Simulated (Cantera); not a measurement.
A perfectly stirred reactor is fed with 4.52 % C2H6, 20.0 % O2, 75.5 % N2, equivalence ratio 0.79, at 101000 Pa; it is adiabatic with a 675 K inlet, and is followed from long to short residence time, starting on the burning branch (τ in s: 0.02, 0.0095, 0.0044, 0.0021, 0.00097, 0.00045, 0.00021, 9.9e-05, 4.6e-05, 2.2e-05, 1e-05).

Computed with Cantera and GRI-Mech 3.0 (53 species, 325 reactions).

Problem. Predict: blow-out, bracketed by the residence times tried; x(C2H6) at τ = 20.0 ms; x(O2) at τ = 20.0 ms; x(CH2CO) at τ = 20.0 ms; x(NO) at τ = 20.0 ms; x(HCN) at τ = 20.0 ms; x(C2H6) at τ = 0.450 ms; x(O2) at τ = 0.450 ms; x(CH2CO) at τ = 0.450 ms; x(NO) at τ = 0.450 ms; x(HCN) at τ = 0.450 ms.

Solution. 
```
Item                                                                          Result
------------------------------------------------  ----------------------------------
blow-out, bracketed by the residence times tried  burning at 46.0 µs, out at 22.0 µs
x(C2H6) at τ = 20.0 ms                                                       7.28e-7
x(O2) at τ = 20.0 ms                                                          0.0422
x(CH2CO) at τ = 20.0 ms                                                      6.28e-7
x(NO) at τ = 20.0 ms                                                         0.00101
x(HCN) at τ = 20.0 ms                                                        1.41e-7
x(C2H6) at τ = 0.450 ms                                                      2.11e-5
x(O2) at τ = 0.450 ms                                                         0.0498
x(CH2CO) at τ = 0.450 ms                                                     1.59e-5
x(NO) at τ = 0.450 ms                                                        6.79e-5
x(HCN) at τ = 0.450 ms                                                       2.52e-7
```
